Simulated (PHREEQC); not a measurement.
Predominance of As at 25 °C: total As 0.0009 mol/kgw, in an inert sodium salt; pH is set by adding NaOH or an inert acid, and the ionic strength runs from 0.10 to 0.25 mol/kgw over the map. No CO2 enters from the air. The second axis is pe, inside the stability field of water, with full redox equilibrium. Solids allowed: Arsenolite, As_native. Others were left out.  Each point names the form that holds most of the As.

Model: ion-association model, wateq4f.dat, run in PHREEQC.

### Question
At pe = 9, how does the predominant form change with pH (grid from 1 to 11, step 1)?

### Answer
H3AsO4 (aq) at pH 1 to 2; H2AsO4- at pH 3 to 6; HAsO4-2 at pH 7 to 11.

### Question
At pe = -7, how does the predominant form change with pH (grid from 8 to 13, step 1)?

### Answer
As_native (solid) at pH 8 to 9; H2AsO3- at pH 10 to 11; AsO4-3 at pH 12 to 13.

Phases and species missing from the database can't appear, and slow reactions may keep a real system off this map.
